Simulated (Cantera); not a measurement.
Input: 1 mol C3H6, 3.5 mol H2, at 13.3 mbar.

Equilibrium computed with Cantera from the NASA thermochemical tables; the gas is ideal and each condensed phase is pure. Candidate condensed phases: C, C6H6, C7H8, C8H18; 76 gas species. Rates play no part. All values below are at 1025 K.

Base state: H2 0.999, CH4 0.000978 (mole fractions); condensed: C(graphite).

Problem. What changes in the equilibrium state with this change: C3H6 replaced by acetone?

Solution. 
| species | before | after |
|---|---|---|
| H2 | 0.999 | 0.866 |
| CO | 0 | 0.133 |
| CH4 | 0.000978 | 0.000735 |
| H2O | 0 | 0.000407 |
| CO2 | 0 | 8.10e-5 |
| C(graphite), mol | 2.99 | 2.00 |
The feed counts by its element totals alone. Further candidate phases: H2O.
